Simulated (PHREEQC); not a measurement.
PHREEQC input (ion-association model, phreeqc.dat):

```
SOLUTION 1
  temp 60
  units mmol/kgw
  pH 7 charge
  Cl 7.8
  K 7.8
END
USE solution 1
INCREMENTAL_REACTIONS true
KINETICS 1
  Quartz
    -formula SiO2
    -m0 0.022
    -parms 2.1 1
  -steps 6000 3510 5590 8800 14000 22100 35100 55900 88000 140000 221000 351000 559000 880000 1.4e+06 2.21e+06
  -cvode true
EQUILIBRIUM_PHASES 1
  Sylvite 0 0
  O2(g) -0.68 10
SELECTED_OUTPUT 1
  -reset false
  -pH true
  -pe true
  -ionic_strength true
  -water true
  -kinetic_reactants Quartz
  -totals Cl K Si
  -molalities H+ K+ H4SiO4 Cl- OH- O2 H3SiO4- H2SiO4-2
  -equilibrium_phases Sylvite
  -saturation_indices Quartz
PRINT
  -reset false
END
```

Selected output (columns that matter, 16 of 16 rows; time (s) added in front):

```
time (s)	pH	Si	m_H+	m_H4SiO4	m_OH-	si_Quartz	dk_Quartz
6000	6.5049	2.5526e-10	3.4135e-07	2.5491e-10	3.4135e-07	-6.0734	-2.5526e-10
9510	6.5049	4.0459e-10	3.4135e-07	4.0403e-10	3.4135e-07	-5.8734	-1.4933e-10
15100	6.5049	6.4241e-10	3.4135e-07	6.4152e-10	3.4135e-07	-5.6726	-2.3782e-10
23900	6.5049	1.0168e-09	3.4135e-07	1.0154e-09	3.4134e-07	-5.4732	-3.7438e-10
37900	6.5049	1.6124e-09	3.4135e-07	1.6102e-09	3.4134e-07	-5.273	-5.9561e-10
60000	6.5049	2.5526e-09	3.4135e-07	2.5491e-09	3.4134e-07	-5.0734	-9.4021e-10
95100	6.5049	4.0459e-09	3.4135e-07	4.0402e-09	3.4134e-07	-4.8734	-1.4933e-09
151000	6.5049	6.424e-09	3.4135e-07	6.4151e-09	3.4134e-07	-4.6726	-2.3781e-09
239000	6.5049	1.0168e-08	3.4135e-07	1.0154e-08	3.4134e-07	-4.4732	-3.7437e-09
379000	6.5049	1.6124e-08	3.4136e-07	1.6101e-08	3.4133e-07	-4.273	-5.9558e-09
600000	6.5049	2.5525e-08	3.4136e-07	2.5489e-08	3.4133e-07	-4.0735	-9.4013e-09
951000	6.5049	4.0456e-08	3.4137e-07	4.0399e-08	3.4132e-07	-3.8735	-1.4931e-08
1.51e+06	6.5048	6.4232e-08	3.4139e-07	6.4143e-08	3.413e-07	-3.6727	-2.3776e-08
2.39e+06	6.5048	1.0166e-07	3.4142e-07	1.0152e-07	3.4127e-07	-3.4733	-3.7425e-08
3.79e+06	6.5047	1.6118e-07	3.4146e-07	1.6096e-07	3.4123e-07	-3.2731	-5.9526e-08
6e+06	6.5047	2.5512e-07	3.4152e-07	2.5476e-07	3.4117e-07	-3.0737	-9.3935e-08
```

Constants without temperature data keep their 25 °C values here.
